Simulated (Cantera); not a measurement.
Input (Python, Cantera) and output of one run.

```python
import numpy as np
import cantera as ct

gas_names = """
    C CF CF2 CF3 CF4 C2 C2F2 C2F4 C3 C4 C5 F F2
""".split()
cond_names = """
    C(gr)
""".split()


def load(file, names, dense=False):
    # The tables refer to 1 bar. Condensed volumes are neglected.
    table = {s.name: s for s in ct.Species.list_from_file(file)}
    out = []
    for n in names:
        d = dict(table[n].input_data)
        d["thermo"] = dict(d["thermo"], **{"reference-pressure": 1e5})
        if dense:
            d["equation-of-state"] = {"model": "constant-volume", "density": "1e6 g/cm^3"}
        out.append(ct.Species.from_dict(d))
    return out


gas = ct.Solution(thermo="ideal-gas", species=load("nasa_gas.yaml", gas_names))
cond = {s.name: ct.Solution(thermo="fixed-stoichiometry", species=[s], name=s.name)
        for s in load("nasa_condensed.yaml", cond_names, dense=True)}
atoms = {
    'CF4': {'C': 1, 'F': 4},
}
top_T = {'C(gr)': 4500}  # K; cautious upper limits of use, not melting points


def equilibrate(T, P, feed):
    n = {}
    for name, mol in feed.items():
        for a, k in atoms[name].items():
            n[a] = n.get(a, 0.0) + k * mol
    gas.TPX = T, P, n
    mass = sum(n.values()) * gas.mean_molecular_weight
    gas.equilibrate("TP")
    valid = [c for c in cond.values() if c.min_temp <= T <= top_T.get(c.name, c.max_temp)]
    mix = ct.Mixture([(gas, mass / gas.mean_molecular_weight)] + [(c, 0.0) for c in valid])
    mix.T, mix.P = T, P
    mix.equilibrate("TP", solver="vcs", rtol=1e-11, max_steps=5000)
    return mix


results = []
feed = {'CF4': 1}  # mol
P = 1333.22  # Pa
for T in [1198, 1398, 1598, 1798, 1998, 2198, 2398, 2598, 2798, 2998, 3198, 3398]:
    mix = equilibrate(T, P, feed)
    results.append((T, P, feed, dict(zip(mix.species_names, mix.species_moles))))
    x = sorted(zip(gas.X, gas.species_names), reverse=True)
    print(f"T = {T:g} K  P = {P:g} Pa  gas = {mix.phase_moles(0):.4g} mol")
    print("   x: " + "  ".join(f"{s} {v:.3e}" for v, s in x if v > 1e-06))
    print("   condensed (mol): " + ("  ".join(f"{mix.phase(i).name} {mix.phase_moles(i):.4g}"
          for i in range(1, mix.n_phases) if mix.phase_moles(i) > 1e-12) or "none"))
```

Result:

```
T = 1198 K  P = 1333.22 Pa  gas = 1 mol
   x: CF4 1.000e+00
   condensed (mol): none
T = 1398 K  P = 1333.22 Pa  gas = 1 mol
   x: CF4 1.000e+00  F 2.386e-05  CF3 8.093e-06  CF2 7.883e-06
   condensed (mol): none
T = 1598 K  P = 1333.22 Pa  gas = 1.001 mol
   x: CF4 9.991e-01  F 5.900e-04  CF2 2.382e-04  CF3 1.136e-04
   condensed (mol): none
T = 1798 K  P = 1333.22 Pa  gas = 1.007 mol
   x: CF4 9.887e-01  F 7.265e-03  CF2 3.202e-03  CF3 8.590e-04
   condensed (mol): none
T = 1998 K  P = 1333.22 Pa  gas = 1.056 mol
   x: CF4 9.181e-01  F 5.324e-02  CF2 2.454e-02  CF3 4.106e-03  CF 1.780e-05
   condensed (mol): none
T = 2198 K  P = 1333.22 Pa  gas = 1.323 mol
   x: CF4 6.278e-01  F 2.443e-01  CF2 1.157e-01  CF3 1.188e-02  CF 3.209e-04  C2F4 1.960e-06  F2 1.484e-06
   condensed (mol): none
T = 2398 K  P = 1333.22 Pa  gas = 2.356 mol
   x: F 5.755e-01  CF2 2.762e-01  CF4 1.323e-01  CF3 1.253e-02  CF 3.541e-03  C2F2 4.799e-06  F2 3.800e-06  C2F4 3.261e-06
   condensed (mol): none
T = 2598 K  P = 1333.22 Pa  gas = 3.029 mol
   x: F 6.701e-01  CF2 2.955e-01  CF 2.456e-02  CF4 5.807e-03  CF3 3.801e-03  C3 9.581e-05  C 3.834e-05  C2F2 3.735e-05  C2 1.070e-05  F2 2.672e-06  C2F4 1.334e-06
   condensed (mol): none
T = 2798 K  P = 1333.22 Pa  gas = 3.493 mol
   x: F 7.915e-01  CF2 1.463e-01  CF 5.825e-02  C3 2.311e-03  CF3 6.637e-04  C 4.835e-04  C2 2.255e-04  CF4 2.011e-04  C2F2 4.439e-05  C5 2.194e-05  C4 4.216e-06  F2 2.119e-06
   condensed (mol): C(gr) 0.2543
T = 2998 K  P = 1333.22 Pa  gas = 3.9 mol
   x: F 8.210e-01  CF 9.458e-02  CF2 5.487e-02  C3 2.291e-02  C 3.730e-03  C2 2.326e-03  C5 4.167e-04  CF3 9.074e-05  C4 7.697e-05  C2F2 3.061e-05  CF4 6.089e-06  F2 1.394e-06
   condensed (mol): C(gr) 0.1065
T = 3198 K  P = 1333.22 Pa  gas = 4.181 mol
   x: F 8.429e-01  CF 8.612e-02  C3 3.677e-02  CF2 1.378e-02  C 1.338e-02  C2 6.453e-03  C5 4.279e-04  C4 1.274e-04  CF3 9.386e-06  C2F2 7.888e-06
   condensed (mol): none
T = 3398 K  P = 1333.22 Pa  gas = 4.335 mol
   x: F 8.498e-01  CF 6.612e-02  C 3.503e-02  C3 3.398e-02  C2 1.142e-02  CF2 3.343e-03  C5 1.926e-04  C4 1.033e-04  C2F2 1.666e-06  CF3 1.027e-06
   condensed (mol): none
```

Method: chemical equilibrium by Gibbs-energy minimisation in Cantera with the NASA 1993 tables (ideal gas, pure condensed phases). Gases not in the tables: C2F6 and larger saturated fluorocarbons.
